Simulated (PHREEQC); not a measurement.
Predominance of Ag at 25 °C: total Ag 2e-05 mol/kgw, S(6) 0.055, in an inert sodium salt; pH is set by adding NaOH or an inert acid, and the ionic strength runs from 0.18 to 0.35 mol/kgw over the map. No CO2 enters from the air. The second axis is pe, inside the stability field of water, with full redox equilibrium. Solids allowed: Ag2O, Ag2SO4, Acanthite, AgMetal. Others were left out.  Each point names the form that holds most of the Ag.

Model: ion-association model, wateq4f.dat, run in PHREEQC.

Problem. At pe = -4, how does the predominant form change with pH (grid from 5 to 13, step 1)?

Solution. Acanthite (solid) at pH 5 to 8; AgMetal (solid) at pH 9 to 13.

Problem. At pe = -5, how does the predominant form change with pH (grid from 6 to 13, step 1)?

Solution. Acanthite (solid) at pH 6 to 8; AgMetal (solid) at pH 9 to 13.

Phases and species missing from the database can't appear, and slow reactions may keep a real system off this map.
